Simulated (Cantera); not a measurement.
## Carbon deposition, reforming and gasification: CO + NH3 + H2

Charge: 1 mol CO, 0.026 mol NH3, a varied amount of H2, held at 1 atm.

Equilibrium computed with Cantera from the NASA thermochemical tables; the gas is ideal and each condensed phase is pure. Candidate condensed phases: C, C6H6, C7H8, C8H18, H2O; 136 gas species. Kinetics and transport are ignored.

Stable condensed phases:

```
T in K \ n(H2) in mol
         0.42 0.73  1.3  2.3    4  7.1   12   22
   2073     A    A    A    A    A    A    A    A
   1923     A    A    A    A    A    A    A    A
   1773     A    A    A    A    A    A    A    A
   1623     A    A    A    A    A    A    A    A
   1473     B    B    A    A    A    A    A    A
   1323     B    B    B    A    A    A    A    A
   1173     B    B    B    B    A    A    A    A
   1023     B    B    B    B    B    A    A    A
    873     B    B    B    B    B    A    A    A
    723     B    B    B    B    A    A    A    A
```

A: gas only; B: C.
